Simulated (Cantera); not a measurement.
A perfectly stirred reactor is fed with 3.97 % C2H6, 20.1 % O2, 75.9 % N2, equivalence ratio 0.69, at 0.320 bar; it is adiabatic with a 725 K inlet, and is followed from long to short residence time, starting on the burning branch (τ in s: 0.15, 0.049, 0.017, 0.0056, 0.0019, 0.00063, 0.00021, 7.2e-05, 2.4e-05, 8.1e-06).

Cantera simulation using GRI-Mech 3.0 (53 species, 325 reactions); the numbers are that mechanism's predictions, not measurements.

Task: Predict: blow-out, bracketed by the residence times tried; x(C2H6) at τ = 0.150 s; x(O2) at τ = 0.150 s; x(H) at τ = 0.150 s; x(H2) at τ = 0.150 s; x(H2O2) at τ = 0.150 s; x(C2H6) at τ = 0.630 ms; x(O2) at τ = 0.630 ms; x(H) at τ = 0.630 ms; x(H2) at τ = 0.630 ms; x(H2O2) at τ = 0.630 ms.

Result: 
- blow-out, bracketed by the residence times tried: burning at 0.210 ms, out at 72.0 µs
- x(C2H6) at τ = 0.150 s: 3.29e-7
- x(O2) at τ = 0.150 s: 0.0609
- x(H) at τ = 0.150 s: 0.000423
- x(H2) at τ = 0.150 s: 0.00112
- x(H2O2) at τ = 0.150 s: 4.40e-8
- x(C2H6) at τ = 0.630 ms: 4.18e-5
- x(O2) at τ = 0.630 ms: 0.0694
- x(H) at τ = 0.630 ms: 0.00736
- x(H2) at τ = 0.630 ms: 0.00633
- x(H2O2) at τ = 0.630 ms: 1.67e-7
